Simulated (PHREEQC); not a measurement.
PHREEQC input (ion-association model, wateq4f.dat):

```
SOLUTION 1
  temp 44
  units mol/kgw
  pH 7 charge
  F 0.9806
  Si 0.0001
  N(-3) 0.0002
  B 0.037
  S(6) 0.00041
END
```

Output (species under 1e-08 mol/kgw left out):

```
Initial solution 1.

-----------------------------Solution composition------------------------------

	Elements           Molality       Moles

	B                 3.700e-02   3.700e-02
	F                 9.806e-01   9.806e-01
	N(-3)             2.000e-04   2.000e-04
	S(6)              4.100e-04   4.100e-04
	Si                1.000e-04   1.000e-04

----------------------------Description of solution----------------------------

                                       pH  =   1.356      Charge balance
                                       pe  =   4.000
                        Activity of water  =   0.988
                 Ionic strength (mol/kgw)  =   5.235e-02
                       Mass of water (kg)  =   1.000e+00
                 Total alkalinity (eq/kg)  =  -9.812e-01
                       Temperature (°C)  =  44.00
                  Electrical balance (eq)  =  -1.241e-16
 Percent error, 100*(Cat-|An|)/(Cat+|An|)  =  -0.00
                               Iterations  =  12
                                  Total H  = 1.118832e+02
                                  Total O  = 5.550791e+01

----------------------------Distribution of species----------------------------

                                               Log       Log       Log    mole V
   Species          Molality    Activity  Molality  Activity     Gamma  cm³/mol

   H+              5.197e-02   4.405e-02    -1.284    -1.356    -0.072      0.00
   H2O             5.551e+01   9.880e-01     1.744    -0.005     0.000     18.19
B             3.700e-02
   BF4-            3.695e-02   2.924e-02    -1.432    -1.534    -0.102     (0)
   BF3OH-          4.872e-05   3.856e-05    -4.312    -4.414    -0.102     (0)
   BF2(OH)2-       3.233e-07   2.558e-07    -6.490    -6.592    -0.102     (0)
F             9.806e-01
   HF              3.978e-01   4.026e-01    -0.400    -0.395     0.005     (0)
   H2F2            2.053e-01   2.078e-01    -0.688    -0.682     0.005     (0)
   BF4-            3.695e-02   2.924e-02    -1.432    -1.534    -0.102     (0)
   HF2-            9.142e-03   7.338e-03    -2.039    -2.134    -0.095     (0)
   F-              5.326e-03   4.275e-03    -2.274    -2.369    -0.095     (0)
   SiF6-2          1.000e-04   4.462e-05    -4.000    -4.350    -0.350     (0)
   BF3OH-          4.872e-05   3.856e-05    -4.312    -4.414    -0.102     (0)
   BF2(OH)2-       3.233e-07   2.558e-07    -6.490    -6.592    -0.102     (0)
N(-3)         2.000e-04
   NH4+            1.999e-04   1.625e-04    -3.699    -3.789    -0.090     (0)
   NH4SO4-         1.003e-07   8.197e-08    -6.999    -7.086    -0.088     (0)
S(6)          4.100e-04
   HSO4-           3.217e-04   2.614e-04    -3.493    -3.583    -0.090     (0)
   SO4-2           8.820e-05   3.916e-05    -4.055    -4.407    -0.353     (0)
   NH4SO4-         1.003e-07   8.197e-08    -6.999    -7.086    -0.088     (0)
Si            1.000e-04
   SiF6-2          1.000e-04   4.462e-05    -4.000    -4.350    -0.350     (0)

------------------------------Saturation indices-------------------------------

  Phase               SI** log IAP   log K(317 K,   1 atm)

  Chalcedony      -10.84    -14.19   -3.34  SiO2
  Cristobalite    -10.84    -14.19   -3.35  SiO2
  H2(g)           -10.71    -13.94   -3.23  H2
  H2O(g)           -1.05     -0.01    1.05  H2O
  NH3(g)          -12.54    -11.13    1.41  NH3
  O2(g)           -55.74    -58.75   -3.00  O2
  Quartz          -10.47    -14.19   -3.72  SiO2
  Silicagel       -11.37    -14.19   -2.82  SiO2
  SiO2(a)         -11.62    -14.19   -2.56  SiO2

**For a gas, SI = log10(fugacity). Fugacity = pressure * phi / 1 atm.
  For ideal gases, phi = 1.
```

This is a speciation only: nothing precipitates in the calculation. wateq4f.dat counts part of the HF as a dimer, H2F2, which phreeqc.dat doesn't know; its constant is uncertain. At this temperature some constants are extrapolated from 25 °C, and those without enthalpy data are left unchanged. SiF6-2 is the database's only silicon fluoride. Real BF4- forms and hydrolyses slowly; the run takes it at equilibrium. Rows of some solids may be left out of the saturation table. The pe isn't typed and stays at its default of 4, so the indices of metals, sulfur and redox gases mean little. Solids whose constants lack an enthalpy keep their 25 °C log K in the table.
